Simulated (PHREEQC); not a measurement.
Predominance of Mn at 25 °C: total Mn 0.0002 mol/kgw, in an inert sodium salt; pH is set by adding NaOH or an inert acid, and the ionic strength runs from 0.10 to 0.24 mol/kgw over the map. No CO2 enters from the air. The second axis is pe, inside the stability field of water, with full redox equilibrium. Solids allowed: Pyrochroite, Pyrolusite, Manganite, Hausmannite, Bixbyite. Others were left out.  Each point names the form that holds most of the Mn.

Model: ion-association model, wateq4f.dat, run in PHREEQC.

### Question
At pe = 9.5, how does the predominant form change with pH (grid from 1 to 10, step 1)?

### Answer
Mn+2 at pH 1 to 6; Pyrolusite (solid) at pH 7 to 10.

### Question
At pe = 0.5, how does the predominant form change with pH (grid from 1 to 13, step 1)?

### Answer
Mn+2 at pH 1 to 9; Hausmannite (solid) at pH 10 to 13.

Phases and species missing from the database can't appear, and slow reactions may keep a real system off this map.
